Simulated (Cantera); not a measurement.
A freely propagating, adiabatic, planar premixed flame of 8.93 % C2H4, 19.1 % O2, 72.0 % N2, equivalence ratio 1.4, unburnt at 375 K and 1.00 bar; mixture-averaged transport, grid criteria slope 0.08 and curve 0.16, no radiation.

Computed with Cantera and GRI-Mech 3.0 (53 species, 325 reactions). GRI-Mech 3.0 was tuned for natural gas; its chemistry of ethylene as a main component is partial and can be far from experiment. Burning velocities carry a grid error of a few per cent, more on coarse grids.

x: mole fraction of selected species; z is measured from the peak of heat release.

| z (mm) | T (K) | u (m/s) | x C2H4 | x O2 | x C2H | x C2H2 | x CH2O | x HO2 |
|---|---|---|---|---|---|---|---|---|
| -0.709 | 375 | 1.17 | 0.0892 | 0.191 | <1e-8 | <1e-8 | 2.30e-8 | 5.54e-8 |
| -0.473 | 375 | 1.17 | 0.0891 | 0.191 | <1e-8 | 9.11e-8 | 2.22e-7 | 4.33e-7 |
| -0.354 | 377 | 1.18 | 0.0889 | 0.190 | <1e-8 | 9.81e-7 | 2.48e-6 | 3.44e-6 |
| -0.236 | 394 | 1.24 | 0.0881 | 0.188 | <1e-8 | 1.39e-5 | 3.55e-5 | 3.48e-5 |
| -0.118 | 690 | 2.21 | 0.0767 | 0.164 | <1e-8 | 0.000541 | 0.00115 | 0.000602 |
| -0.0591 | 1131 | 3.71 | 0.0527 | 0.124 | (withheld) | 0.00215 | 0.00230 | 0.000814 |
| 0 | 1563 | 5.26 | 0.0228 | 0.0770 | (withheld) | 0.00534 | 0.00132 | 0.000416 |
| 0.0591 | 1857 | 6.34 | 0.00522 | 0.0420 | (withheld) | 0.00604 | 0.000433 | 8.62e-5 |
| 0.118 | 2017 | 6.92 | 0.000629 | 0.0215 | (withheld) | 0.00297 | 0.000160 | 1.63e-5 |
| 0.236 | 2111 | 7.22 | 2.86e-6 | 0.00626 | (withheld) | 0.000201 | 1.28e-5 | 1.83e-6 |
| 0.473 | 2140 | 7.29 | <1e-8 | 0.00214 | <1e-8 | 7.03e-7 | 4.11e-8 | 6.99e-7 |
| 0.945 | 2165 | 7.35 | <1e-8 | 0.00150 | <1e-8 | <1e-8 | <1e-8 | 5.17e-7 |
| 1.89 | 2195 | 7.43 | <1e-8 | 0.00108 | <1e-8 | <1e-8 | <1e-8 | 3.80e-7 |

Q: What belongs in the gaps?

A: 
- -0.0591, x C2H: 3.76e-8
- 0, x C2H: 2.41e-6
- 0.0591, x C2H: 1.35e-5
- 0.118, x C2H: 1.55e-5
- 0.236, x C2H: 1.89e-6
